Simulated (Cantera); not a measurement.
Input: 1 mol CHF3, 0.66 mol HCl, at 1675 K and 220 Pa.

These are equilibrium values from Cantera (NASA tables, ideal gas, pure condensed phases), not measurements of a reactor. Gases not in the tables: C2F6 and larger saturated fluorocarbons. Rates play no part.

```tsv
species	before	after
HF	0.621	0.658
CF4	0.127	0.303
Cl	0.232	0.0295
Cl2	0.00420	6.78e-5
HCl	0.00956	0.00104
ClF	5.96e-5	9.42e-6
CClF3	0.000405	9.88e-5
CF3	0.000205	0.000395
CF2	0.00335	0.00518
C(graphite), mol	0.655	0.508
```
Gas species are given as mole fractions.

Question: Name the change that produced these shifts.
A) temperature from 1675 K to 3300 K
B) CHF3 replaced by c-C4F8
C) temperature from 1675 K to 1473.15 K
D) HCl from 0.66 to 0.049 mol

Answer: D, HCl from 0.66 to 0.049 mol
